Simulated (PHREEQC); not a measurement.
PHREEQC input (ion-association model, wateq4f.dat):

```
SOLUTION 1
  temp 20
  units mol/kgw
  pH 7 charge
  S(6) 0.1565
  Zn 0.0165
  Cl 0.13
  K 0.13
END
```

Output (species under 1e-08 mol/kgw left out):

```
Initial solution 1.

-----------------------------Solution composition------------------------------

	Elements           Molality       Moles

	Cl                1.300e-01   1.300e-01
	K                 1.300e-01   1.300e-01
	S(6)              1.565e-01   1.565e-01
	Zn                1.650e-02   1.650e-02

----------------------------Description of solution----------------------------

                                       pH  =   0.892      Charge balance
                                       pe  =   4.000
                        Activity of water  =   0.990
                 Ionic strength (mol/kgw)  =   3.523e-01
                       Mass of water (kg)  =   1.000e+00
                 Total alkalinity (eq/kg)  =  -2.800e-01
                       Temperature (°C)  =  20.00
                  Electrical balance (eq)  =   1.434e-10
 Percent error, 100*(Cat-|An|)/(Cat+|An|)  =   0.00
                               Iterations  =  10
                                  Total H  = 1.112924e+02
                                  Total O  = 5.613222e+01

----------------------------Distribution of species----------------------------

                                               Log       Log       Log    mole V
   Species          Molality    Activity  Molality  Activity     Gamma  cm³/mol

   H+              1.649e-01   1.282e-01    -0.783    -0.892    -0.109      0.00
   H2O             5.551e+01   9.900e-01     1.744    -0.004     0.000     18.05
Cl            1.300e-01
   Cl-             1.291e-01   8.661e-02    -0.889    -1.062    -0.173     (0)
   ZnCl+           7.976e-04   5.407e-04    -3.098    -3.267    -0.169     (0)
   ZnCl2           4.430e-05   4.805e-05    -4.354    -4.318     0.035     (0)
   ZnCl3-          6.681e-06   4.529e-06    -5.175    -5.344    -0.169     (0)
   ZnCl4-2         7.670e-07   1.888e-07    -6.115    -6.724    -0.609     (0)
K             1.300e-01
   K+              1.246e-01   8.363e-02    -0.904    -1.078    -0.173     (0)
   KSO4-           5.353e-03   3.821e-03    -2.271    -2.418    -0.146     (0)
S(6)          1.565e-01
   HSO4-           1.151e-01   7.962e-02    -0.939    -1.099    -0.160     (0)
   SO4-2           2.982e-02   7.106e-03    -1.526    -2.148    -0.623     (0)
   KSO4-           5.353e-03   3.821e-03    -2.271    -2.418    -0.146     (0)
   ZnSO4           4.287e-03   4.649e-03    -2.368    -2.333     0.035     (0)
   Zn(SO4)2-2      9.675e-04   2.792e-04    -3.014    -3.554    -0.540     (0)
Zn            1.650e-02
   Zn+2            1.040e-02   2.902e-03    -1.983    -2.537    -0.554     (0)
   ZnSO4           4.287e-03   4.649e-03    -2.368    -2.333     0.035     (0)
   Zn(SO4)2-2      9.675e-04   2.792e-04    -3.014    -3.554    -0.540     (0)
   ZnCl+           7.976e-04   5.407e-04    -3.098    -3.267    -0.169     (0)
   ZnCl2           4.430e-05   4.805e-05    -4.354    -4.318     0.035     (0)
   ZnCl3-          6.681e-06   4.529e-06    -5.175    -5.344    -0.169     (0)
   ZnCl4-2         7.670e-07   1.888e-07    -6.115    -6.724    -0.609     (0)

------------------------------Saturation indices-------------------------------

  Phase               SI** log IAP   log K(293 K,   1 atm)

  Bianchite        -2.95     -4.71   -1.76  ZnSO4:6H2O
  Goslarite        -2.71     -4.72   -2.00  ZnSO4:7H2O
  H2(g)            -9.78    -12.91   -3.13  H2
  H2O(g)           -1.65     -0.00    1.64  H2O
  O2(g)           -65.35    -68.21   -2.85  O2
  Zincite(c)      -12.17     -0.76   11.41  ZnO
  Zincosite        -7.94     -4.69    3.25  ZnSO4
  Zn(OH)2-a       -13.21     -0.76   12.45  Zn(OH)2
  Zn(OH)2-b       -12.51     -0.76   11.75  Zn(OH)2
  Zn(OH)2-c       -12.96     -0.76   12.20  Zn(OH)2
  Zn(OH)2-e       -12.26     -0.76   11.50  Zn(OH)2
  Zn(OH)2-g       -12.47     -0.76   11.71  Zn(OH)2
  Zn2(OH)2SO4     -12.95     -5.45    7.50  Zn2(OH)2SO4
  Zn2(OH)3Cl      -18.67     -3.47   15.20  Zn2(OH)3Cl
  Zn3O(SO4)2      -29.92    -10.13   19.80  ZnO:2ZnSO4
  Zn4(OH)6SO4     -35.37     -6.97   28.40  Zn4(OH)6SO4
  Zn5(OH)8Cl2     -46.21     -7.71   38.50  Zn5(OH)8Cl2
  ZnCl2           -11.91     -4.66    7.25  ZnCl2
  ZnMetal         -36.75    -10.54   26.22  Zn
  ZnO(a)          -12.07     -0.76   11.31  ZnO
  ZnSO4:H2O        -4.25     -4.69   -0.44  ZnSO4:H2O

**For a gas, SI = log10(fugacity). Fugacity = pressure * phi / 1 atm.
  For ideal gases, phi = 1.
```

Precipitation was switched off in this run. Rows of some solids may be left out of the saturation table. The pe isn't typed and stays at its default of 4, so the indices of metals, sulfur and redox gases mean little.
